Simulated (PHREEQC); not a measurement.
PHREEQC input (ion-association model, wateq4f.dat):

```
SOLUTION_SPECIES
  PO4-3 + 3H+ = H3PO4  # constants of phreeqc.dat
    -log_k 21.721
    -delta_h -10.1 kJ
SOLUTION 1
  temp 51
  units mol/kgw
  pH 7 charge
  P 0.0013
  C(4) 0.002
  Na 0.004036
  Cl 3.6e-05
END
```

Output (species under 1e-08 mol/kgw left out):

```
Initial solution 1.

-----------------------------Solution composition------------------------------

	Elements           Molality       Moles

	C(4)              2.000e-03   2.000e-03
	Cl                3.600e-05   3.600e-05
	Na                4.036e-03   4.036e-03
	P                 1.300e-03   1.300e-03

----------------------------Description of solution----------------------------

                                       pH  =   7.323      Charge balance
                                       pe  =   4.000
                        Activity of water  =   1.000
                 Ionic strength (mol/kgw)  =   4.876e-03
                       Mass of water (kg)  =   1.000e+00
                 Total alkalinity (eq/kg)  =   2.700e-03
                       Total CO2 (mol/kg)  =   2.000e-03
                       Temperature (°C)  =  51.00
                  Electrical balance (eq)  =   2.251e-11
 Percent error, 100*(Cat-|An|)/(Cat+|An|)  =   0.00
                               Iterations  =   7
                                  Total H  = 1.110160e+02
                                  Total O  = 5.551726e+01

----------------------------Distribution of species----------------------------

                                               Log       Log       Log    mole V
   Species          Molality    Activity  Molality  Activity     Gamma  cm³/mol

   OH-             1.281e-06   1.183e-06    -5.892    -5.927    -0.035     (0)
   H+              5.105e-08   4.754e-08    -7.292    -7.323    -0.031      0.00
   H2O             5.551e+01   9.999e-01     1.744    -0.000     0.000     18.24
C(4)          2.000e-03
   HCO3-           1.837e-03   1.701e-03    -2.736    -2.769    -0.033     (0)
   CO2             1.560e-04   1.561e-04    -3.807    -3.807     0.000     (0)
   NaHCO3          3.560e-06   3.564e-06    -5.449    -5.448     0.000     (0)
   CO3-2           3.281e-06   2.416e-06    -5.484    -5.617    -0.133     (0)
   NaCO3-          6.043e-07   5.598e-07    -6.219    -6.252    -0.033     (0)
Cl            3.600e-05
   Cl-             3.600e-05   3.325e-05    -4.444    -4.478    -0.035     (0)
Na            4.036e-03
   Na+             4.027e-03   3.725e-03    -2.395    -2.429    -0.034     (0)
   NaHPO4-         4.871e-06   4.512e-06    -5.312    -5.346    -0.033     (0)
   NaHCO3          3.560e-06   3.564e-06    -5.449    -5.448     0.000     (0)
   NaCO3-          6.043e-07   5.598e-07    -6.219    -6.252    -0.033     (0)
P             1.300e-03
   HPO4-2          8.459e-04   6.213e-04    -3.073    -3.207    -0.134     (0)
   H2PO4-          4.492e-04   4.161e-04    -3.348    -3.381    -0.033     (0)
   NaHPO4-         4.871e-06   4.512e-06    -5.312    -5.346    -0.033     (0)
   PO4-3           1.903e-08   9.500e-09    -7.721    -8.022    -0.302     (0)

------------------------------Saturation indices-------------------------------

  Phase               SI** log IAP   log K(324 K,   1 atm)

  CO2(g)           -2.09     -3.81   -1.72  CO2
  H2(g)           -22.65    -25.90   -3.25  H2
  H2O(g)           -0.89     -0.00    0.89  H2O
  Halite           -8.54     -6.91    1.64  NaCl
  Nahcolite        -4.87     -5.20   -0.33  NaHCO3
  Natron          -10.09    -10.48   -0.39  Na2CO3:10H2O
  O2(g)           -29.83    -32.86   -3.03  O2
  Thermonatrite   -10.44    -10.47   -0.04  Na2CO3:H2O
  Trona           -13.82    -15.67   -1.85  NaHCO3:Na2CO3:2H2O

**For a gas, SI = log10(fugacity). Fugacity = pressure * phi / 1 atm.
  For ideal gases, phi = 1.
```

Precipitation was switched off in this run. H3PO4, which wateq4f.dat lacks, is added to it with the constant of phreeqc.dat. At this temperature some constants are extrapolated from 25 °C, and those without enthalpy data are left unchanged. Rows of some solids may be left out of the saturation table. The pe isn't typed and stays at its default of 4, so the indices of metals, sulfur and redox gases mean little. Solids whose constants lack an enthalpy keep their 25 °C log K in the table.
